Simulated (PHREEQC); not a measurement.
Dissolve 0.0255 mol Pb(NO3)2 per kg of water at 25 °C. Closed to the air; pH follows from the charge balance.

Model: ion-association model, wateq4f.dat, run in PHREEQC.

Give the saturation index SI = log(IAP/K) of Pb(OH)2 (Pb(OH)2), Litharge (PbO), before anything precipitates. Which could form?

Pb(OH)2 -0.77; Litharge -5.34. All of them are undersaturated. (pH 4.73.)
